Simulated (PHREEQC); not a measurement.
Model water analysis in mg/kgw, 25 °C, pH 7.07:

| constituent | mg/kgw |
|---|---|
| Na | 6870 |
| K | 2730 |
| Ca | 3.65 |
| Mg | 1830 |
| Cl | 17800 |
| S(6) as SO4 | 1850 |
| Alkalinity as HCO3 | 1150 |
| Br | 441 |
| Ba | 2.75 |

Cl is adjusted to close the charge balance.
Valence states are taken as typed.

The numbers come from PHREEQC with the Pitzer model, pitzer.dat.

No solid was allowed to form.

### Question
What activity of water, specific conductance does the model give?

### Answer
activity of water 0.985; specific conductance 44000 µS/cm.

### Question
In which forms is C present?

### Answer
HCO3- 90 %, CO2 9.5 % of the C.

Examples of supersaturated solids here: Barite, Magnesite (slow to form). Others may be too.
